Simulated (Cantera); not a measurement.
## Silicon oxide and oxynitride deposition: HMDSO + NO + H2

A closed system holds: 1 mol HMDSO, 0.38 mol NO, 22 mol H2.

These are equilibrium values from Cantera (NASA tables, ideal gas, pure condensed phases), not measurements of a reactor. Candidate condensed phases: C, C6H6, C7H8, C8H18, H2O, Si, SiC, SiO2, Si2N2O, Si3N4; 151 gas species. The feed counts by its element totals alone. Mutual solubility and eutectic melting of coexisting phases are not modelled. The tables hold silica as quartz up to 1696 K and as liquid above; real silica turns to tridymite and cristobalite and melts near 1996 K. Rates play no part.

Stable condensed phases:

```
T in K \ P in Pa
              5     15     45    140    410   1200   3700  11000  33000 100000
   1375       A      A      A      A      A      B      B      C      C      C
   1325       A      A      A      A      B      B      C      C      C      C
   1275       A      A      A      B      B      C      C      C      C      C
   1225       A      A      B      B      C      C      C      C      C      C
   1175       A      B      B      C      C      C      C      C      C      C
   1125       B      B      C      C      C      C      C      C      C      C
   1075       C      C      C      C      C      C      C      C      C      C
   1025       C      C      C      C      C      C      C      C      C      C
    975       C      C      C      C      C      C      C      C      C      C
    925       C      C      C      C      C      C      C      C      C      C
    875       C      C      C      C      C      C      C      C      C      D
```

A: C + SiC; B: C + SiC + Si2N2O; C: C + SiC + SiO2 + Si2N2O; D: SiC + SiO2 + Si2N2O.
